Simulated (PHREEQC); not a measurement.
PHREEQC input (ion-association model, phreeqc.dat):

```
SOLUTION 1
  temp 25
  pressure 500
  units mol/kgw
  pH 7 charge
  N(5) 0.065
  Si 0.00021
  K 0.00042
  C(4) 0.0086
END
```

Output (species under 1e-10 mol/kgw left out):

```
Initial solution 1.

-----------------------------Solution composition------------------------------

	Elements           Molality       Moles

	C(4)              8.600e-03   8.600e-03
	K                 4.200e-04   4.200e-04
	N(5)              6.500e-02   6.500e-02
	Si                2.100e-04   2.100e-04

----------------------------Description of solution----------------------------

                                       pH  =   1.262      Charge balance
                                       pe  =   4.000
    Specific Conductance (µS/cm,  25°C)  = 23518
                        Density (g/cm³)  =   1.02103
                               Volume (L)  =   0.98382
                        Activity of water  =   0.998
                 Ionic strength (mol/kgw)  =   6.500e-02
                       Mass of water (kg)  =   1.000e+00
                 Total alkalinity (eq/kg)  =  -6.458e-02
                       Total CO2 (mol/kg)  =   8.600e-03
                       Temperature (°C)  =  25.00
                           Pressure (atm)  = 500.00
                  Electrical balance (eq)  =  -5.219e-17
 Percent error, 100*(Cat-|An|)/(Cat+|An|)  =  -0.00
                               Iterations  =  10
                                  Total H  = 1.110779e+02
                                  Total O  = 5.571926e+01

----------------------------Distribution of species----------------------------

                                               Log       Log       Log    mole V
   Species          Molality    Activity  Molality  Activity     Gamma  cm³/mol

   H+              6.458e-02   5.466e-02    -1.190    -1.262    -0.072      0.00
   H2O             5.551e+01   9.976e-01     1.744    -0.001     0.000     17.68
C(4)          8.600e-03
   CO2             8.597e-03   8.727e-03    -2.066    -2.059     0.007     34.20
   (CO2)2          1.377e-06   1.398e-06    -5.861    -5.855     0.007     68.40
   HCO3-           1.486e-07   1.215e-07    -6.828    -6.916    -0.087     25.45
K             4.200e-04
   K+              4.200e-04   3.357e-04    -3.377    -3.474    -0.097     10.60
N(5)          6.500e-02
   NO3-            6.500e-02   5.145e-02    -1.187    -1.289    -0.102     29.14
Si            2.100e-04
   H4SiO4          2.100e-04   2.132e-04    -3.678    -3.671     0.007     52.68

------------------------------Saturation indices-------------------------------

  Phase               SI** log IAP   log K(298 K, 500 atm)

  Chalcedony       -0.17     -3.67   -3.50  SiO2
  CO2(g)           -0.29     -2.06   -1.77  CO2
  H2(g)           -10.57    -13.93   -3.35  H2
  H2O(g)           -1.35     -0.00    1.35  H2O
  O2(g)           -61.83    -64.98   -3.16  O2
  Quartz            0.26     -3.67   -3.93  SiO2
  SiO2(a)          -0.80     -3.67   -2.87  SiO2

**For a gas, SI = log10(fugacity). Fugacity = pressure * phi / 1 atm.
  For ideal gases, phi = 1.
```

Precipitation was switched off in this run. Saturation is exceeded, for instance for Quartz (slow to form); the values hold only as long as no solid forms. Species that the database lacks are ignored. Under pressure, the constants of complexes without a molar volume in the database are unreliable. Rows of some solids may be left out of the saturation table. The pe isn't typed and stays at its default of 4, so the indices of metals, sulfur and redox gases mean little. Solids without a molar volume get a wrong pressure term in the table.
